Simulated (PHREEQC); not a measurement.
PHREEQC input (ion-association model, wateq4f.dat):

```
SOLUTION 1
  temp 38
  units mol/kgw
  pH 7 charge
  F 0.2228
  Na 0.19
  Si 0.0013
  Cl 0.072
END
```

Output (species under 1e-12 mol/kgw left out):

```
Initial solution 1.

-----------------------------Solution composition------------------------------

	Elements           Molality       Moles

	Cl                7.200e-02   7.200e-02
	F                 2.228e-01   2.228e-01
	Na                1.900e-01   1.900e-01
	Si                1.300e-03   1.300e-03

----------------------------Description of solution----------------------------

                                       pH  =   3.260      Charge balance
                                       pe  =   4.000
                        Activity of water  =   0.992
                 Ionic strength (mol/kgw)  =   1.873e-01
                       Mass of water (kg)  =   1.000e+00
                 Total alkalinity (eq/kg)  =  -1.048e-01
                       Temperature (°C)  =  38.00
                  Electrical balance (eq)  =  -2.992e-17
 Percent error, 100*(Cat-|An|)/(Cat+|An|)  =  -0.00
                               Iterations  =  18
                                  Total H  = 1.111120e+02
                                  Total O  = 5.550622e+01

----------------------------Distribution of species----------------------------

                                               Log       Log       Log    mole V
   Species          Molality    Activity  Molality  Activity     Gamma  cm³/mol

   H+              6.895e-04   5.493e-04    -3.161    -3.260    -0.099      0.00
   OH-             6.420e-11   4.539e-11   -10.192   -10.343    -0.151     (0)
   H2O             5.551e+01   9.925e-01     1.744    -0.003     0.000     18.14
Cl            7.200e-02
   Cl-             7.200e-02   5.124e-02    -1.143    -1.290    -0.148     (0)
F             2.228e-01
   F-              8.770e-02   6.201e-02    -1.057    -1.208    -0.151     (0)
   HF              6.220e-02   6.494e-02    -1.206    -1.188     0.019     (0)
   HF2-            2.369e-02   1.675e-02    -1.625    -1.776    -0.151     (0)
   H2F2            6.512e-03   6.799e-03    -2.186    -2.168     0.019     (0)
   NaF             4.698e-03   4.905e-03    -2.328    -2.309     0.019     (0)
   SiF6-2          1.300e-03   3.864e-04    -2.886    -3.413    -0.527     (0)
Na            1.900e-01
   Na+             1.853e-01   1.375e-01    -0.732    -0.862    -0.130     (0)
   NaF             4.698e-03   4.905e-03    -2.328    -2.309     0.019     (0)
Si            1.300e-03
   SiF6-2          1.300e-03   3.864e-04    -2.886    -3.413    -0.527     (0)

------------------------------Saturation indices-------------------------------

  Phase               SI** log IAP   log K(311 K,   1 atm)

  Chalcedony       -9.41    -12.82   -3.41  SiO2
  Cristobalite     -9.40    -12.82   -3.42  SiO2
  H2(g)           -14.52    -17.72   -3.20  H2
  H2O(g)           -1.19     -0.00    1.19  H2O
  Halite           -3.76     -2.15    1.61  NaCl
  O2(g)           -49.94    -52.92   -2.97  O2
  Quartz           -9.02    -12.82   -3.80  SiO2
  Silicagel        -9.93    -12.82   -2.88  SiO2
  SiO2(a)         -10.21    -12.82   -2.61  SiO2

**For a gas, SI = log10(fugacity). Fugacity = pressure * phi / 1 atm.
  For ideal gases, phi = 1.
```

No solid was allowed to form. Complexes and solids missing from the database can't appear. wateq4f.dat counts part of the HF as a dimer, H2F2, which phreeqc.dat doesn't know; its constant is uncertain. Away from 25 °C the constants follow the database's enthalpies or fits; those with neither stay at their 25 °C values. SiF6-2 is the database's only silicon fluoride. Rows of some solids may be left out of the saturation table. The pe isn't typed and stays at its default of 4, so the indices of metals, sulfur and redox gases mean little. Solids whose constants lack an enthalpy keep their 25 °C log K in the table.
